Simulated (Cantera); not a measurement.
# Titanium nitride, carbide and oxide coatings: Ti(NMe₂)₄ + N₂ + H₂

Charge: 1 mol Ti(NMe₂)₄, 51 mol N₂, 23 mol H₂, at 0.133 bar.

Cantera equilibrium calculation (NASA polynomials, part measured and part estimated; ideal gas, pure solids and liquids). Candidate condensed phases: C, C₆H₆, C₇H₈, C₈H₁₈, Ti, TiC, TiN; 93 gas species. The feed counts by its element totals alone. TiN, TiC: taken at fixed stoichiometry. Condensed phases not in the tables: solid solutions among these carbides, nitrides and lower oxides. Rates play no part.

From 1100 °C to 1350 °C the condensed part is C(graphite) + TiN(s). From 1400 °C to 1450 °C the condensed part is C(graphite) + TiC(s).

```
T (°C)  log p N₂  log p H₂  log p HCN  log p H  log p CH₄  log p HNC  log p C₂H₂ (acetylene)  log p NH₃  n C(graphite)  n TiN(s)  n TiC(s)
------  --------  --------  ---------  -------  ---------  ---------  ----------------------  ---------  -------------  --------  --------
1100       -1.10     -1.27      -4.59    -6.11      -4.84      -6.55                   -7.04      -6.49           7.97      1.00         0
1150       -1.10     -1.27      -4.41    -5.81      -4.97      -6.30                   -6.74      -6.56           7.97      1.00         0
1200       -1.10     -1.27      -4.25    -5.53      -5.08      -6.06                   -6.46      -6.63           7.96      1.00         0
1250       -1.10     -1.27      -4.09    -5.27      -5.18      -5.83                   -6.20      -6.70           7.94      1.00         0
1300       -1.10     -1.27      -3.95    -5.03      -5.28      -5.62                   -5.96      -6.76           7.92      1.00         0
1350       -1.10     -1.27      -3.81    -4.80      -5.38      -5.43                   -5.73      -6.82           7.89      1.00         0
1400       -1.10     -1.28      -3.69    -4.58      -5.47      -5.24                   -5.52      -6.87           6.85         0      1.00
1450       -1.10     -1.28      -3.57    -4.38      -5.55      -5.07                   -5.32      -6.93           6.81         0      1.00
```
log p: log10 of the partial pressure in bar; n: condensed amount in mol.
